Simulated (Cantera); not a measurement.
## Equilibrium for thermal oxidation and active oxidation of silicon: Si + H2O + H2 + N2O

Input: 1 mol Si, 1 mol H2O, a varied amount of H2, 4 mol N2O, held at 8.90e-6 bar.

Equilibrium computed with Cantera from the NASA thermochemical tables; the gas is ideal and each condensed phase is pure. Candidate condensed phases: H2O, Si, SiO2, Si2N2O, Si3N4; 35 gas species. The tables hold silica as quartz up to 1696 K and as liquid above; real silica turns to tridymite and cristobalite and melts near 1996 K. Rates play no part.

Stable condensed phases:

```
T in K \ n(H2) in mol
          10  13  17  22  29  38  49  64  84 110 140
   1823    A   A   A   A   A   A   A   A   A   A   A
   1773    A   A   A   A   A   A   A   A   A   A   A
   1723    A   A   A   A   A   A   A   A   A   A   A
   1673    B   B   A   A   A   A   A   A   A   A   A
   1623    B   B   B   B   A   A   A   A   A   A   A
   1573    B   B   B   B   B   B   B   A   A   A   A
   1523    B   B   B   B   B   B   B   B   B   A   A
   1473    B   B   B   B   B   B   B   B   B   B   B
   1423    B   B   B   B   B   B   B   B   B   B   B
   1373    B   B   B   B   B   B   B   B   B   B   B
   1323    B   B   B   B   B   B   B   B   B   B   B
   1273    B   B   B   B   B   B   B   B   B   B   B
   1223    B   B   B   B   B   B   B   B   B   B   B
   1173    B   B   B   B   B   B   B   B   B   B   B
```

A: gas only; B: SiO2.
